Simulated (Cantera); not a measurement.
Input: 1 mol SiC, 0.28 mol CO2, 40 mol N2, equilibrated at 10000 Pa.

Method: chemical equilibrium by Gibbs-energy minimisation in Cantera with the NASA 1993 tables (ideal gas, pure condensed phases). Candidate condensed phases: C, Si, SiC, SiO2, Si2N2O, Si3N4; 34 gas species. Mutual solubility and eutectic melting of coexisting phases are not modelled. Equilibrium is a limit: real reactors are often held back by kinetics, nucleation or transport. All values below are at 1673 K.

Base state: N2 0.988, CO 0.0115, SiO 0.000150 (mole fractions); condensed: SiC(s) + Si2N2O(s).

**Question.** What changes in the equilibrium state with this change: CO2 from 0.28 to 0.51 mol?

**Answer.** 
```tsv
species	before	after
N2	0.988	0.979
CO	0.0115	0.0208
SiO	0.000150	0.000184
SiC(s), mol	0.815	0.662
Si2N2O(s), mol	0.0893	0.165
```
